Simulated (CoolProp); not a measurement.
A single-stage vapour-compression cycle with the fluid: evaporating at 295.15 K (dew point), condensing at 363.15 K (bubble point), superheat 8 K, subcooling 0 K, compressor efficiency 0.7, no pressure losses. The same conditions are run with several fluids, on thermodynamics alone (safety and materials aside).

Values from CoolProp's reference Helmholtz-energy equation of state of each fluid (R141b: Lemmon 2006; 1-butene: Lemmon 2005; R236EA: Rui 2013; tetrahydrofuran: Fiedler 2023; benzene: Thol 2012; isobutene: Lemmon 2005).

| fluid | cooling COP | pressure ratio | discharge temperature (K) | refrigerating effect (kJ/kg) | volumetric capacity (kJ/m³) |
|---|---|---|---|---|---|
| R141b | 2.33 | 7.67 | (withheld) | (withheld) | 508 |
| 1-butene | 2.02 | 5.42 | 380.2 | 206 | 1340 |
| R236EA | 1.77 | 6.82 | 365.9 | 73.6 | 876 |
| tetrahydrofuran | (withheld) | 11.0 | 408.2 | 331 | 180 |
| benzene | 2.49 | 12.3 | 406.6 | 320 | 110 |
| isobutene | 1.98 | 5.41 | 377.7 | 200 | 1340 |

Task: Fill in the missing entries.

Result: 
- R141b, discharge temperature (K): 390.0
- R141b, refrigerating effect (kJ/kg): 152
- tetrahydrofuran, cooling COP: 2.50
